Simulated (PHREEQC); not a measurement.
A made-up water analysis in mg/L, 25 °C, pH 7.99, pe 11.2: Na 47.3; K 2.33; Ca 48.1; Mg 9.87; Cl 150; S(6) as SO4 24.7; Alkalinity as HCO3 22.8; Ba 0.428; Zn 0.793.

Cl is adjusted to close the charge balance.
Valence states are taken as typed.

All values are PHREEQC results (ion-association model, wateq4f.dat), not measurements.

This is a speciation only: nothing precipitates in the calculation.

Task: Order these S species by the share of S that they hold, largest first: CaSO4, SO4-2, MgSO4, NaSO4-.

Result: SO4-2 (85 %), CaSO4 (9.9 %), MgSO4 (4.0 %), NaSO4- (0.62 %)

Task: Order these Ba species by the share of Ba that they hold, largest first: Ba+2, BaHCO3+, BaSO4.

Result: Ba+2 (95 %), BaSO4 (5.2 %), BaHCO3+ (0.23 %)

The pH is 7.99 and the ionic strength 0.00707 mol/kgw. The solution is supersaturated, for example in Barite, so a real one may precipitate; this is no full list. The database's zinc carbonate complexes are estimates, stronger than later reviews accept.
